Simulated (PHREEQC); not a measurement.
Make-up at 25 °C: 0.57 mol/kgw CuSO4, 0.014 mol/kgw NaH2PO4 and 0.015 mol/kgw NaCl. Closed to the air; pH follows from the charge balance.

All values are PHREEQC results (ion-association model, wateq4f.dat), not measurements.

```json
[
 {"quantity": "pH", "before": "4.35", "after": "5.14"},
 {"quantity": "ionic strength (mol/kgw)", "before": "1.03", "after": "1.06"},
 {"quantity": "CuSO4 (mol/kgw)", "before": "0.315", "after": "0.298"},
 {"quantity": "Cu+2 (mol/kgw)", "before": "0.253", "after": "0.236"},
 {"quantity": "SO4-2 (mol/kgw)", "before": "0.250", "after": "0.259"},
 {"quantity": "Na+ (mol/kgw)", "before": "0.0240", "after": "0.0238"},
 {"quantity": "SI of Chalcanthite (CuSO4:5H2O)", "before": "-0.10", "after": "-0.12"},
 {"quantity": "SI of Tenorite (CuO)", "before": "-0.22", "after": "+1.33"}
]
```

**Question.** What was changed between the two runs?
(A) NaH2PO4 from 0.014 to 0.021 mol/kgw
(B) CuSO4 from 0.57 to 0.513 mol/kgw
(C) 0.037 mol/kgw KHCO3 added
(D) NaCl from 0.015 to 0.0015 mol/kgw
(E) CuSO4 from 0.57 to 0.057 mol/kgw

**Answer.** C, 0.037 mol/kgw KHCO3 added

No solid was allowed to form. The ionic strength passes 0.7 mol/kgw, the rough limit of the ion-association models, in every such run. Some of these states are supersaturated (in Cu3(PO4)2:3H2O, Antlerite, Malachite, for instance). H3PO4, which wateq4f.dat lacks, is added to it with the constant of phreeqc.dat. The database has no phosphate complexes of Cu.
